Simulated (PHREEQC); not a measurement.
Part of a PHREEQC output (ion-association model, wateq4f.dat) (species under 1e-09 mol/kgw left out):

```
Initial solution 1.

-----------------------------Solution composition------------------------------

	Elements           Molality       Moles

	Al                5.786e-05   5.786e-05
	Ca                2.092e-03   2.092e-03
	Cl                3.839e-03   3.839e-03
	Fe(3)             6.648e-05   6.648e-05
	K                 1.019e-05   1.019e-05
	Mg                2.017e-03   2.017e-03
	Na                1.641e-03   1.641e-03
	O(0)              9.944e-06   9.944e-06
	S(6)              3.604e-03   3.604e-03
	Zn                1.093e-06   1.093e-06

----------------------------Description of solution----------------------------

                                       pH  =   3.490
                                       pe  =   8.500
                        Activity of water  =   1.000
                 Ionic strength (mol/kgw)  =   1.322e-02
                       Mass of water (kg)  =   1.000e+00
                 Total alkalinity (eq/kg)  =  -5.790e-04
                       Temperature (°C)  =  85.00
                  Electrical balance (eq)  =  -3.565e-04
 Percent error, 100*(Cat-|An|)/(Cat+|An|)  =  -2.19
                               Iterations  =   7
                                  Total H  = 1.110131e+02
                                  Total O  = 5.552078e+01

---------------------------------Redox couples---------------------------------

	Redox couple             pe  Eh (volts)

	O(-2)/O(0)          12.5666      0.8930

----------------------------Distribution of species----------------------------

                                               Log       Log       Log    mole V
   Species          Molality    Activity  Molality  Activity     Gamma  cm³/mol

   H+              3.624e-04   3.236e-04    -3.441    -3.490    -0.049      0.00
   OH-             1.070e-09   9.351e-10    -8.971    -9.029    -0.058     (0)
   H2O             5.551e+01   9.998e-01     1.744    -0.000     0.000     18.60
Al            5.786e-05
   AlSO4+          3.439e-05   3.019e-05    -4.464    -4.520    -0.057     (0)
   Al+3            1.089e-05   3.927e-06    -4.963    -5.406    -0.443     (0)
   AlOH+2          6.461e-06   3.896e-06    -5.190    -5.409    -0.220     (0)
   Al(OH)2+        4.340e-06   3.824e-06    -5.363    -5.417    -0.055     (0)
   Al(SO4)2-       1.745e-06   1.532e-06    -5.758    -5.815    -0.057     (0)
   Al(OH)3         3.272e-08   3.282e-08    -7.485    -7.484     0.001     (0)
   AlHSO4+2        3.638e-09   2.146e-09    -8.439    -8.668    -0.229     (0)
   Al(OH)4-        1.089e-09   9.562e-10    -8.963    -9.019    -0.057     (0)
Ca            2.092e-03
   Ca+2            1.681e-03   1.012e-03    -2.774    -2.995    -0.220     (0)
   CaSO4           4.085e-04   4.097e-04    -3.389    -3.388     0.001     (0)
   CaHSO4+         2.631e-06   2.305e-06    -5.580    -5.637    -0.057     (0)
Cl            3.839e-03
   Cl-             3.839e-03   3.356e-03    -2.416    -2.474    -0.058     (0)
   ZnCl+           4.682e-08   4.102e-08    -7.330    -7.387    -0.057     (0)
   FeCl+2          1.519e-08   9.101e-09    -7.818    -8.041    -0.222     (0)
Fe(3)         6.648e-05
   Fe(OH)2+        5.371e-05   4.733e-05    -4.270    -4.325    -0.055     (0)
   FeOH+2          1.161e-05   6.959e-06    -4.935    -5.157    -0.222     (0)
   FeSO4+          8.828e-07   7.767e-07    -6.054    -6.110    -0.056     (0)
   Fe(OH)3         1.657e-07   1.662e-07    -6.781    -6.779     0.001     (0)
   Fe+3            5.109e-08   1.843e-08    -7.292    -7.734    -0.443     (0)
   Fe(SO4)2-       2.998e-08   2.628e-08    -7.523    -7.580    -0.057     (0)
   FeCl+2          1.519e-08   9.101e-09    -7.818    -8.041    -0.222     (0)
   FeHSO4+2        1.788e-09   1.054e-09    -8.748    -8.977    -0.229     (0)
   Fe2(OH)2+4      1.367e-09   1.654e-10    -8.864    -9.781    -0.917     (0)
K             1.019e-05
   K+              9.974e-06   8.721e-06    -5.001    -5.059    -0.058     (0)
   KSO4-           2.115e-07   1.864e-07    -6.675    -6.730    -0.055     (0)
Mg            2.017e-03
   Mg+2            1.219e-03   7.410e-04    -2.914    -3.130    -0.216     (0)
   MgSO4           7.976e-04   8.000e-04    -3.098    -3.097     0.001     (0)
Na            1.641e-03
   Na+             1.627e-03   1.428e-03    -2.789    -2.845    -0.057     (0)
   NaSO4-          1.419e-05   1.250e-05    -4.848    -4.903    -0.055     (0)
O(0)          9.944e-06
   O2              4.972e-06   4.987e-06    -5.303    -5.302     0.001     (0)
S(6)          3.604e-03
   SO4-2           2.126e-03   1.272e-03    -2.672    -2.895    -0.223     (0)
   MgSO4           7.976e-04   8.000e-04    -3.098    -3.097     0.001     (0)
   CaSO4           4.085e-04   4.097e-04    -3.389    -3.388     0.001     (0)
   HSO4-           2.158e-04   1.894e-04    -3.666    -3.723    -0.057     (0)
   AlSO4+          3.439e-05   3.019e-05    -4.464    -4.520    -0.057     (0)
   NaSO4-          1.419e-05   1.250e-05    -4.848    -4.903    -0.055     (0)
   CaHSO4+         2.631e-06   2.305e-06    -5.580    -5.637    -0.057     (0)
   Al(SO4)2-       1.745e-06   1.532e-06    -5.758    -5.815    -0.057     (0)
   FeSO4+          8.828e-07   7.767e-07    -6.054    -6.110    -0.056     (0)
   ZnSO4           2.192e-07   2.198e-07    -6.659    -6.658     0.001     (0)
   KSO4-           2.115e-07   1.864e-07    -6.675    -6.730    -0.055     (0)
   Fe(SO4)2-       2.998e-08   2.628e-08    -7.523    -7.580    -0.057     (0)
   AlHSO4+2        3.638e-09   2.146e-09    -8.439    -8.668    -0.229     (0)
   Zn(SO4)2-2      2.624e-09   1.548e-09    -8.581    -8.810    -0.229     (0)
   FeHSO4+2        1.788e-09   1.054e-09    -8.748    -8.977    -0.229     (0)
Zn            1.093e-06
   Zn+2            8.241e-07   5.018e-07    -6.084    -6.299    -0.215     (0)
   ZnSO4           2.192e-07   2.198e-07    -6.659    -6.658     0.001     (0)
   ZnCl+           4.682e-08   4.102e-08    -7.330    -7.387    -0.057     (0)
   Zn(SO4)2-2      2.624e-09   1.548e-09    -8.581    -8.810    -0.229     (0)

------------------------------Saturation indices-------------------------------

  Phase               SI** log IAP   log K(358 K,   1 atm)

  Al(OH)3(a)       -2.48      5.06    7.55  Al(OH)3
  AlumK           -11.97    -16.26   -4.28  KAl(SO4)2:12H2O
  Alunite           1.44     -6.13   -7.57  KAl3(SO4)2(OH)6
  Basaluminite    -12.32     10.38   22.70  Al4(OH)10SO4
  Bianchite        -7.41     -9.20   -1.78  ZnSO4:6H2O
  Boehmite         -0.06      5.06    5.12  AlOOH
  Brucite          -9.66      3.85   13.51  Mg(OH)2
  Diaspore          1.22      5.06    3.85  AlOOH
  Epsomite         -4.23     -6.03   -1.79  MgSO4:7H2O
  Fe(OH)2.7Cl.3     3.99      0.95   -3.04  Fe(OH)2.7Cl0.3
  Fe(OH)3(a)       -2.16      2.74    4.89  Fe(OH)3
  Gibbsite         -0.25      5.06    5.31  Al(OH)3
  Goethite          5.51      2.74   -2.78  FeOOH
  Goslarite        -7.64     -9.20   -1.55  ZnSO4:7H2O
  Gypsum           -1.12     -5.89   -4.77  CaSO4:2H2O
  H2(g)           -23.98    -27.35   -3.37  H2
  H2O(g)           -0.22     -0.00    0.22  H2O
  Halite           -7.01     -5.32    1.69  NaCl
  Hematite         13.27      5.47   -7.80  Fe2O3
  Jarosite(ss)     -2.90    -12.73   -9.83  (K0.77Na0.03H0.2)Fe3(SO4)2(OH)6
  Jarosite-K       -0.06    -13.11  -13.05  KFe3(SO4)2(OH)6
  Jarosite-Na      -1.18    -10.90   -9.72  NaFe3(SO4)2(OH)6
  JarositeH         0.62    -11.54  -12.16  (H3O)Fe3(SO4)2(OH)6
  Jurbanite        -1.58     -4.81   -3.23  AlOHSO4
  Maghemite        -0.92      5.47    6.39  Fe2O3
  Mirabilite       -9.80     -8.59    1.22  Na2SO4:10H2O
  O2(g)            -2.19     -5.30   -3.11  O2
  Portlandite     -15.01      3.99   18.99  Ca(OH)2
  Thenardite       -8.34     -8.59   -0.25  Na2SO4
  Zincite(c)       -7.78      0.68    8.46  ZnO
  Zincosite        -9.85     -9.19    0.65  ZnSO4
  Zn(OH)2-a       -11.77      0.68   12.45  Zn(OH)2
  Zn(OH)2-b       -11.07      0.68   11.75  Zn(OH)2
  Zn(OH)2-c       -11.52      0.68   12.20  Zn(OH)2
  Zn(OH)2-e       -10.82      0.68   11.50  Zn(OH)2
  Zn(OH)2-g       -11.03      0.68   11.71  Zn(OH)2
  Zn2(OH)2SO4     -16.01     -8.51    7.50  Zn2(OH)2SO4
  Zn2(OH)3Cl      -19.80     -4.60   15.20  Zn2(OH)3Cl
  Zn3O(SO4)2      -29.12    -17.71   11.41  ZnO:2ZnSO4
  Zn4(OH)6SO4     -35.55     -7.15   28.40  Zn4(OH)6SO4
  Zn5(OH)8Cl2     -47.03     -8.53   38.50  Zn5(OH)8Cl2
  ZnCl2           -16.13    -11.25    4.88  ZnCl2
  ZnMetal         -44.54    -23.30   21.24  Zn
  ZnO(a)          -10.63      0.68   11.31  ZnO
  ZnSO4:H2O        -7.32     -9.19   -1.88  ZnSO4:H2O

**For a gas, SI = log10(fugacity). Fugacity = pressure * phi / 1 atm.
  For ideal gases, phi = 1.
```

Task: What share of the Zn does its main species hold, and what mean charge does dissolved Zn carry?

Result: Zn+2 holds 75 % of the Zn; over all its species the charge per Zn is 1.55.

This is a speciation only: nothing precipitates in the calculation. Saturation is exceeded, for instance for Hematite (slow to form), Goethite (slow to form); the values hold only as long as no solid forms. Away from 25 °C the constants follow the database's enthalpies or fits; those with neither stay at their 25 °C values. Rows of some solids may be left out of the saturation table. Solids whose constants lack an enthalpy keep their 25 °C log K in the table.
